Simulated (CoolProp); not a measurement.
A single-stage vapour-compression cycle with the fluid: evaporating at 207.15 K (dew point), condensing at 265.15 K (bubble point), superheat 5 K, subcooling 0 K, compressor efficiency 0.9, no pressure losses. The same conditions are run with several fluids, on thermodynamics alone (safety and materials aside).

Computed with CoolProp (reference Helmholtz-energy equation of state of each fluid (R115: Lemmon 2016; CHF3 (R23): Penoncello 2003; R125: Lemmon 2005; hydrogen sulfide: Lemmon 2006; propylene: Lemmon 2013; carbonyl sulfide: Lemmon 2006)).

**Question.** Rank R115, CHF3 (R23), R125, hydrogen sulfide, propylene, carbonyl sulfide by cooling COP, highest first.

**Answer.** propylene (2.53), carbonyl sulfide (2.50), hydrogen sulfide (2.42), R125 (2.37), R115 (2.35), CHF3 (R23) (2.21)

```json
[
 {"fluid": "R115", "pressure ratio": "13.3", "discharge temperature (K)": "274.0", "refrigerating effect (kJ/kg)": "83.2", "volumetric capacity (kJ/m³)": "188"},
 {"fluid": "CHF3 (R23)", "pressure ratio": "8.47", "discharge temperature (K)": "324.3", "refrigerating effect (kJ/kg)": "148", "volumetric capacity (kJ/m³)": "1480"},
 {"fluid": "R125", "pressure ratio": "13.4", "discharge temperature (K)": "286.1", "refrigerating effect (kJ/kg)": "110", "volumetric capacity (kJ/m³)": "294"},
 {"fluid": "hydrogen sulfide", "pressure ratio": "10.8", "discharge temperature (K)": "397.8", "refrigerating effect (kJ/kg)": "441", "volumetric capacity (kJ/m³)": "652"},
 {"fluid": "propylene", "pressure ratio": "11.3", "discharge temperature (K)": "312.5", "refrigerating effect (kJ/kg)": "334", "volumetric capacity (kJ/m³)": "328"},
 {"fluid": "carbonyl sulfide", "pressure ratio": "11.1", "discharge temperature (K)": "365.4", "refrigerating effect (kJ/kg)": "252", "volumetric capacity (kJ/m³)": "398"}
]
```
